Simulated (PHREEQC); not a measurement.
Part of a PHREEQC output (ion-association model, wateq4f.dat) (species under 1e-09 mol/kgw left out):

```
Initial solution 1.

-----------------------------Solution composition------------------------------

	Elements           Molality       Moles

	F                 1.530e-02   1.530e-02
	Tma               1.300e-03   1.300e-03

----------------------------Description of solution----------------------------

                                       pH  =   2.603      Charge balance
                                       pe  =   4.000
                        Activity of water  =   1.000
                 Ionic strength (mol/kgw)  =   3.952e-03
                       Mass of water (kg)  =   1.000e+00
                 Total alkalinity (eq/kg)  =  -1.400e-02
                       Temperature (°C)  =  10.00
                  Electrical balance (eq)  =  -2.533e-13
 Percent error, 100*(Cat-|An|)/(Cat+|An|)  =  -0.00
                               Iterations  =   7
                                  Total H  = 1.110264e+02
                                  Total O  = 5.550622e+01

----------------------------Distribution of species----------------------------

                                               Log       Log       Log    mole V
   Species          Molality    Activity  Molality  Activity     Gamma  cm³/mol

   H+              2.652e-03   2.495e-03    -2.576    -2.603    -0.026      0.00
   H2O             5.551e+01   9.997e-01     1.744    -0.000     0.000     18.02
F             1.530e-02
   HF              1.029e-02   1.030e-02    -1.988    -1.987     0.000     (0)
   F-              3.821e-03   3.573e-03    -2.418    -2.447    -0.029     (0)
   H2F2            4.654e-04   4.658e-04    -3.332    -3.332     0.000     (0)
   HF2-            1.305e-04   1.220e-04    -3.884    -3.914    -0.029     (0)
Tma           1.300e-03
   Tma+            1.300e-03   1.216e-03    -2.886    -2.915    -0.029     (0)

------------------------------Saturation indices-------------------------------

  Phase               SI** log IAP   log K(283 K,   1 atm)

  H2(g)           -13.21    -16.29   -3.08  H2
  H2O(g)           -1.92     -0.00    1.92  H2O
  O2(g)           -62.14    -64.90   -2.77  O2

**For a gas, SI = log10(fugacity). Fugacity = pressure * phi / 1 atm.
  For ideal gases, phi = 1.
```

Question: What share of the F does its main species hold, and what mean charge does dissolved F carry?

Answer: HF holds 67 % of the F; over all its species the charge per F is -0.26.

No solid was allowed to form. (CH3)4N+ isn't in the database: it is added as a free cation with an ion size of 4 Å. wateq4f.dat counts part of the HF as a dimer, H2F2, which phreeqc.dat doesn't know; its constant is uncertain. Constants without temperature data keep their 25 °C values here. Rows of some solids may be left out of the saturation table. The pe isn't typed and stays at its default of 4, so the indices of metals, sulfur and redox gases mean little. Solids whose constants lack an enthalpy keep their 25 °C log K in the table.
